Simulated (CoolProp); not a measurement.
Properties of CF3OCH3 (HFE-143m) along the isobar 101 kPa (Tc = 104.8 °C, pc = 3645 kPa, ω = 0.289).

Model: reference Helmholtz-energy equation of state, Akasaka 2012, in CoolProp.

```csv
T (°C),phase,density (kg/m³),cp (kJ/(kg K)),expansivity (1/kK),fugacity coefficient
17.45,gas,4.298,0.9250,3.806,0.9735
30.45,gas,4.097,?,3.584,0.9774
43.35,gas,3.917,0.9640,3.394,0.9806
56.35,gas,3.752,0.9843,3.227,0.9833
69.25,gas,3.602,?,3.079,0.9854
82.15,gas,3.465,1.025,2.948,0.9872
95.15,gas,3.337,1.045,2.828,0.9888
108.05,gas,3.220,1.065,2.719,0.9901
120.95,gas,3.111,1.085,2.620,0.9912
133.95,gas,3.009,?,2.528,0.9922
146.85,gas,2.914,?,2.443,0.9930
```

Question: Fill in the missing entries.

Answer: 
- 30.45, cp (kJ/(kg K)): 0.9442
- 69.25, cp (kJ/(kg K)): 1.005
- 133.95, cp (kJ/(kg K)): 1.105
- 146.85, cp (kJ/(kg K)): 1.124
